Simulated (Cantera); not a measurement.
A perfectly stirred reactor is fed with 4.85 % C2H6, 20.0 % O2, 75.2 % N2, at 1.00 bar; it is adiabatic with a 425 K inlet, and is followed from long to short residence time, starting on the burning branch (τ in s: 0.13, 0.051, 0.02, 0.0076, 0.003, 0.0011, 0.00044, 0.00017, 6.6e-05, 2.6e-05).

Model: GRI-Mech 3.0 (53 species, 325 reactions), integrated in Cantera.

One state of this run: T (K) = 2166; x C2H6 = 4.81e-7; x O2 = 0.0305; x H2 = 0.00136; x H2O2 = 8.50e-8; x CH3 = 1.36e-6; x O = 0.000698. x: mole fraction; the columns are a selection and need not sum to one.

Task: Which value of τ (s) does it belong to?
A) 0.0030
B) 2.6e-5
C) 0.00044
D) 0.051

Result: D, 0.051
